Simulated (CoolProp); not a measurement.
A single-stage vapour-compression cycle with the fluid: evaporating at 313.15 K (dew point), condensing at 376.15 K (bubble point), superheat 5 K, subcooling 8 K, compressor efficiency 0.65, no pressure losses. The same conditions are run with several fluids, on thermodynamics alone (safety and materials aside).

The numbers come from the reference Helmholtz-energy equation of state of each fluid (R124: de Vries 1995; chloromethane (R40): Thol 2014; R1234ze(Z): Akasaka 2019; 1,2-dichloroethane: Thol 2015; dimethyl carbonate: Zhou 2011; 1-butene: Lemmon 2005) in CoolProp.

### Question
Rank R124, chloromethane (R40), R1234ze(Z), 1,2-dichloroethane, dimethyl carbonate, 1-butene by cooling COP, highest first.

### Answer
1,2-dichloroethane (2.85), dimethyl carbonate (2.79), chloromethane (R40) (2.46), R1234ze(Z) (2.40), 1-butene (2.32), R124 (2.03)

```tsv
fluid	pressure ratio	discharge temperature (K)	refrigerating effect (kJ/kg)	volumetric capacity (kJ/m³)
R124	4.25	387.6	71.4	2530
chloromethane (R40)	3.92	448.6	261	5020
R1234ze(Z)	4.96	391.9	123	1700
1,2-dichloroethane	8.71	429.2	277	216
dimethyl carbonate	10.0	403.5	310	160
1-butene	4.13	389.3	209	2280
```
